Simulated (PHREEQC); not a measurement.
PHREEQC input (Pitzer model, pitzer.dat):

```
SOLUTION 1
  temp 23
  units mmol/kgw
  pH 7 charge
  S(6) 0.208
  Mn 0.17
END
```

Output (species under 1e-12 mol/kgw left out):

```
Initial solution 1.

-----------------------------Solution composition------------------------------

	Elements           Molality       Moles

	Mn                1.700e-04   1.700e-04
	S(6)              2.080e-04   2.080e-04

----------------------------Description of solution----------------------------

                                       pH  =   4.141      Charge balance
                                       pe  =   4.000
    Specific Conductance (µS/cm,  23°C)  = 70
                        Density (g/cm³)  =   0.99757
                               Volume (L)  =   1.00247
                        Activity of water  =   1.000
                 Ionic strength (mol/kgw)  =   7.916e-04
                       Mass of water (kg)  =   1.000e+00
                 Total alkalinity (eq/kg)  =  -7.600e-05
                       Temperature (°C)  =  23.00
                  Electrical balance (eq)  =  -5.412e-14
 Percent error, 100*(Cat-|An|)/(Cat+|An|)  =  -0.00
                               Iterations  =  13
                         Gamma iterations  =   3
                      Osmotic coefficient  =   0.95882
                         Density of water  =   0.99754
                                  Total H  = 1.110125e+02
                                  Total O  = 5.550705e+01

----------------------------Distribution of species----------------------------

                                                    MacInnes  MacInnes
                                MacInnes       Log       Log       Log    mole V
   Species          Molality    Activity  Molality  Activity     Gamma  cm³/mol

   H+              7.479e-05   7.234e-05    -4.126    -4.141    -0.014      0.00
   OH-             1.239e-10   1.199e-10    -9.907    -9.921    -0.014     -4.19
   H2O             5.551e+01   1.000e+00     1.744    -0.000     0.000     18.06
Mn            1.700e-04
   Mn+2            1.700e-04   1.476e-04    -3.770    -3.831    -0.061    -21.16
S(6)          2.080e-04
   SO4-2           2.068e-04   1.803e-04    -3.684    -3.744    -0.060     14.07
   HSO4-           1.214e-06   1.176e-06    -5.916    -5.930    -0.014     40.14

------------------------------Saturation indices-------------------------------

  Phase               SI** log IAP   log K(296 K,   1 atm)

  H2O(g)           -1.55     -0.00    1.55  H2O

**For a gas, SI = log10(fugacity). Fugacity = pressure * phi / 1 atm.
  For ideal gases, phi = 1.
```

No solid was allowed to form. Rows of some solids may be left out of the saturation table. The pe isn't typed and stays at its default of 4, so the indices of metals, sulfur and redox gases mean little.
